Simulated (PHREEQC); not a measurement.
Part of a PHREEQC output (ion-association model, wateq4f.dat) (species under 1e-09 mol/kgw left out):

```
Initial solution 1.

-----------------------------Solution composition------------------------------

	Elements           Molality       Moles

	Cl                1.100e-01   1.100e-01
	Cs                3.700e-03   3.700e-03
	F                 3.900e-02   3.900e-02
	Si                4.700e-03   4.700e-03

----------------------------Description of solution----------------------------

                                       pH  =   1.024      Charge balance
                                       pe  =   4.000
                        Activity of water  =   0.996
                 Ionic strength (mol/kgw)  =   1.241e-01
                       Mass of water (kg)  =   1.000e+00
                 Total alkalinity (eq/kg)  =  -1.453e-01
                       Temperature (°C)  =  20.00
                  Electrical balance (eq)  =  -1.631e-16
 Percent error, 100*(Cat-|An|)/(Cat+|An|)  =  -0.00
                               Iterations  =  12
                                  Total H  = 1.111392e+02
                                  Total O  = 5.550633e+01

----------------------------Distribution of species----------------------------

                                               Log       Log       Log    mole V
   Species          Molality    Activity  Molality  Activity     Gamma  cm³/mol

   H+              1.158e-01   9.466e-02    -0.936    -1.024    -0.087      0.00
   H2O             5.551e+01   9.958e-01     1.744    -0.002     0.000     18.05
Cl            1.100e-01
   Cl-             1.100e-01   8.248e-02    -0.959    -1.084    -0.125     (0)
Cs            3.700e-03
   Cs+             3.700e-03   2.853e-03    -2.432    -2.545    -0.113     (0)
F             3.900e-02
   HF              1.019e-02   1.049e-02    -1.992    -1.979     0.012     (0)
   SiF6-2          4.671e-03   1.650e-03    -2.331    -2.782    -0.452     (0)
   H2F2            3.329e-04   3.426e-04    -3.478    -3.465     0.012     (0)
   F-              1.082e-04   8.077e-05    -3.966    -4.093    -0.127     (0)
   HF2-            4.175e-06   3.117e-06    -5.379    -5.506    -0.127     (0)
Si            4.700e-03
   SiF6-2          4.671e-03   1.650e-03    -2.331    -2.782    -0.452     (0)
   H4SiO4          2.928e-05   3.012e-05    -4.533    -4.521     0.012     (0)

------------------------------Saturation indices-------------------------------

  Phase               SI** log IAP   log K(293 K,   1 atm)

  Chalcedony       -0.91     -4.52   -3.61  SiO2
  Cristobalite     -0.86     -4.52   -3.66  SiO2
  H2(g)           -10.05    -13.18   -3.13  H2
  H2O(g)           -1.64     -0.00    1.64  H2O
  O2(g)           -64.82    -67.67   -2.85  O2
  Quartz           -0.46     -4.52   -4.06  SiO2
  Silicagel        -1.44     -4.52   -3.07  SiO2
  SiO2(a)          -1.76     -4.52   -2.75  SiO2

**For a gas, SI = log10(fugacity). Fugacity = pressure * phi / 1 atm.
  For ideal gases, phi = 1.
```

What share of the F does its main species hold, and what mean charge does dissolved F carry?

SiF6-2 holds 72 % of the F; over all its species the charge per F is -0.24.

No solid was allowed to form. Species that the database lacks are ignored. SiF6-2 is the database's only silicon fluoride. Rows of some solids may be left out of the saturation table. The pe isn't typed and stays at its default of 4, so the indices of metals, sulfur and redox gases mean little.
